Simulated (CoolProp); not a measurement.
The fluid at 304.15 K and 0.0106 MPa is throttled through a valve to 0.00693 MPa with no heat exchange. The same conditions are run with several fluids, on thermodynamics alone (safety and materials aside).

Computed with CoolProp (reference Helmholtz-energy equation of state of each fluid (benzene: Thol 2012; neopentane: Lemmon 2006; sulfur dioxide: Gao 2016; CHF3 (R23): Penoncello 2003; dry air: Lemmon 2000)). Blends and air are pseudo-pure fits.

```csv
fluid,temperature change (K),final density (kg/m³)
benzene,___,___
neopentane,-0.1,___
sulfur dioxide,-0.1,___
CHF3 (R23),-0.0,___
dry air,-0.0,___
```

Q: What belongs in the gaps?

A: 
- benzene, temperature change (K): -0.2
- benzene, final density (kg/m³): 0.215
- neopentane, final density (kg/m³): 0.198
- sulfur dioxide, final density (kg/m³): 0.176
- CHF3 (R23), final density (kg/m³): 0.192
- dry air, final density (kg/m³): 0.0794
